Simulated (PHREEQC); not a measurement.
Consider water at 17 °C with 0.19 mol/kgw KI, 0.26 mol/kgw NaOH and 0.001 mol/kgw ZnSO4. Closed to the air; pH follows from the charge balance.

Model: ion-association model, wateq4f.dat, run in PHREEQC.

Problem. The ionic strength comes out as 0.451 mol/kgw. What activity coefficients do I-, OH-, Zn(OH)4-2, Zn(OH)3-, SO4-2 get?

Solution. I- 0.73, OH- 0.64, Zn(OH)4-2 0.29, Zn(OH)3- 0.73, SO4-2 0.22.

This is a speciation only: nothing precipitates in the calculation.
